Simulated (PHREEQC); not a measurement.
PHREEQC input (ion-association model, wateq4f.dat):

```
SOLUTION 1
  temp 20
  units mg/L
  pH 3.65
  pe 11.4
  Na 30.5
  K 10.3
  Ca 92.2
  Mg 95.6
  Cl 88.7
  S(6) 618 as SO4
  N(5) 18.8 as NO3
  Al 3.88
  Cu(2) 24.3
END
```

Output (species under 1e-10 mol/kgw left out):

```
Initial solution 1.

-----------------------------Solution composition------------------------------

	Elements           Molality       Moles

	Al                1.439e-04   1.439e-04
	Ca                2.303e-03   2.303e-03
	Cl                2.504e-03   2.504e-03
	Cu(2)             3.828e-04   3.828e-04
	K                 2.637e-04   2.637e-04
	Mg                3.936e-03   3.936e-03
	N(5)              3.035e-04   3.035e-04
	Na                1.328e-03   1.328e-03
	S(6)              6.440e-03   6.440e-03

----------------------------Description of solution----------------------------

                                       pH  =   3.650
                                       pe  =  11.400
                        Activity of water  =   1.000
                 Ionic strength (mol/kgw)  =   2.201e-02
                       Mass of water (kg)  =   1.000e+00
                 Total alkalinity (eq/kg)  =  -3.128e-04
                       Temperature (°C)  =  20.00
                  Electrical balance (eq)  =  -1.076e-04
 Percent error, 100*(Cat-|An|)/(Cat+|An|)  =  -0.44
                               Iterations  =   6
                                  Total H  = 1.110127e+02
                                  Total O  = 5.553289e+01

----------------------------Distribution of species----------------------------

                                               Log       Log       Log    mole V
   Species          Molality    Activity  Molality  Activity     Gamma  cm³/mol

   H+              2.525e-04   2.239e-04    -3.598    -3.650    -0.052      0.00
   H2O             5.551e+01   9.997e-01     1.744    -0.000     0.000     18.05
Al            1.439e-04
   AlSO4+          1.019e-04   8.846e-05    -3.992    -4.053    -0.062     (0)
   Al+3            3.296e-05   1.117e-05    -4.482    -4.952    -0.470     (0)
   Al(SO4)2-       8.419e-06   7.306e-06    -5.075    -5.136    -0.062     (0)
   AlOH+2          6.168e-07   3.568e-07    -6.210    -6.448    -0.238     (0)
   Al(OH)2+        9.133e-09   7.965e-09    -8.039    -8.099    -0.059     (0)
   AlHSO4+2        2.984e-09   1.686e-09    -8.525    -8.773    -0.248     (0)
Ca            2.303e-03
   Ca+2            1.781e-03   1.030e-03    -2.749    -2.987    -0.238     (0)
   CaSO4           5.213e-04   5.240e-04    -3.283    -3.281     0.002     (0)
   CaHSO4+         7.470e-07   6.476e-07    -6.127    -6.189    -0.062     (0)
Cl            2.504e-03
   Cl-             2.503e-03   2.161e-03    -2.601    -2.665    -0.064     (0)
   CuCl+           8.967e-07   7.759e-07    -6.047    -6.110    -0.063     (0)
   CuCl2           8.482e-10   8.525e-10    -9.072    -9.069     0.002     (0)
Cu(2)         3.828e-04
   Cu+2            2.921e-04   1.711e-04    -3.534    -3.767    -0.232     (0)
   CuSO4           8.973e-05   9.019e-05    -4.047    -4.045     0.002     (0)
   CuCl+           8.967e-07   7.759e-07    -6.047    -6.110    -0.063     (0)
   CuOH+           8.829e-09   7.640e-09    -8.054    -8.117    -0.063     (0)
   CuCl2           8.482e-10   8.525e-10    -9.072    -9.069     0.002     (0)
K             2.637e-04
   K+              2.593e-04   2.238e-04    -3.586    -3.650    -0.064     (0)
   KSO4-           4.413e-06   3.849e-06    -5.355    -5.415    -0.059     (0)
Mg            3.936e-03
   Mg+2            2.981e-03   1.746e-03    -2.526    -2.758    -0.232     (0)
   MgSO4           9.551e-04   9.599e-04    -3.020    -3.018     0.002     (0)
N(5)          3.035e-04
   NO3-            3.035e-04   2.610e-04    -3.518    -3.583    -0.065     (0)
Na            1.328e-03
   Na+             1.311e-03   1.139e-03    -2.882    -2.944    -0.061     (0)
   NaSO4-          1.695e-05   1.478e-05    -4.771    -4.830    -0.059     (0)
S(6)          6.440e-03
   SO4-2           4.672e-03   2.674e-03    -2.330    -2.573    -0.242     (0)
   MgSO4           9.551e-04   9.599e-04    -3.020    -3.018     0.002     (0)
   CaSO4           5.213e-04   5.240e-04    -3.283    -3.281     0.002     (0)
   AlSO4+          1.019e-04   8.846e-05    -3.992    -4.053    -0.062     (0)
   CuSO4           8.973e-05   9.019e-05    -4.047    -4.045     0.002     (0)
   HSO4-           6.027e-05   5.231e-05    -4.220    -4.281    -0.062     (0)
   NaSO4-          1.695e-05   1.478e-05    -4.771    -4.830    -0.059     (0)
   Al(SO4)2-       8.419e-06   7.306e-06    -5.075    -5.136    -0.062     (0)
   KSO4-           4.413e-06   3.849e-06    -5.355    -5.415    -0.059     (0)
   CaHSO4+         7.470e-07   6.476e-07    -6.127    -6.189    -0.062     (0)
   AlHSO4+2        2.984e-09   1.686e-09    -8.525    -8.773    -0.248     (0)

------------------------------Saturation indices-------------------------------

  Phase               SI** log IAP   log K(293 K,   1 atm)

  Al(OH)3(a)       -5.13      6.00   11.13  Al(OH)3
  AlumK            -8.49    -13.75   -5.26  KAl(SO4)2:12H2O
  Alunite          -0.98     -1.75   -0.77  KAl3(SO4)2(OH)6
  Antlerite        -7.56      0.73    8.29  Cu3(OH)4SO4
  Atacamite        -6.82      0.75    7.57  Cu2(OH)3Cl
  Basaluminite     -8.58     14.12   22.70  Al4(OH)10SO4
  Boehmite         -2.94      6.00    8.94  AlOOH
  Brochantite     -11.08      4.26   15.34  Cu4(OH)6SO4
  Brucite         -12.64      4.54   17.18  Mg(OH)2
  Chalcanthite     -3.68     -6.34   -2.66  CuSO4:5H2O
  Cu(OH)2          -5.30      3.53    8.83  Cu(OH)2
  Cu2(OH)3NO3      -9.62     -0.17    9.46  Cu2(OH)3NO3
  CuOCuSO4        -14.78     -2.81   11.97  CuO:CuSO4
  CuSO4            -9.58     -6.34    3.24  CuSO4
  Diaspore         -1.19      6.00    7.19  AlOOH
  Epsomite         -3.16     -5.33   -2.18  MgSO4:7H2O
  Gibbsite         -2.40      6.00    8.40  Al(OH)3
  Gypsum           -0.98     -5.56   -4.58  CaSO4:2H2O
  H2(g)           -30.10    -33.23   -3.13  H2
  H2O(g)           -1.64     -0.00    1.64  H2O
  Halite           -7.18     -5.61    1.57  NaCl
  Jurbanite        -0.64     -3.87   -3.23  AlOHSO4
  Langite         -13.03      4.26   17.29  Cu4(OH)6SO4:H2O
  Melanothallite  -12.98     -9.10    3.88  CuCl2
  Mirabilite       -7.11     -8.46   -1.35  Na2SO4:10H2O
  O2(g)           -24.71    -27.57   -2.85  O2
  Portlandite     -18.88      4.31   23.19  Ca(OH)2
  Tenorite         -4.28      3.53    7.81  CuO
  Thenardite       -8.29     -8.46   -0.17  Na2SO4

**For a gas, SI = log10(fugacity). Fugacity = pressure * phi / 1 atm.
  For ideal gases, phi = 1.
```

This is a speciation only: nothing precipitates in the calculation. Rows of some solids may be left out of the saturation table.
